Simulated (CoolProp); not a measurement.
The fluid at 235.24 K and 13.3 MPa is throttled through a valve to 3.97 MPa with no heat exchange. The same conditions are run with several fluids, on thermodynamics alone (safety and materials aside).

Model: reference Helmholtz-energy equation of state of each fluid (R1234yf: Lemmon 2022; R236FA: Pan 2012; acetone: Lemmon 2006; methanol: de Reuck 1993; n-perfluorohexane: Gao 2022), in CoolProp.

**Question.** Rank R1234yf, R236FA, acetone, methanol, n-perfluorohexane by temperature change (K), highest first.

**Answer.** acetone (+3.9), methanol (+3.6), n-perfluorohexane (+3.5), R1234yf (+3.3), R236FA (+3.1)

```json
[
 {"fluid": "R1234yf", "final density (kg/m³)": "1290"},
 {"fluid": "R236FA", "final density (kg/m³)": "1550"},
 {"fluid": "acetone", "final density (kg/m³)": "851"},
 {"fluid": "methanol", "final density (kg/m³)": "845"},
 {"fluid": "n-perfluorohexane", "final density (kg/m³)": "1850"}
]
```
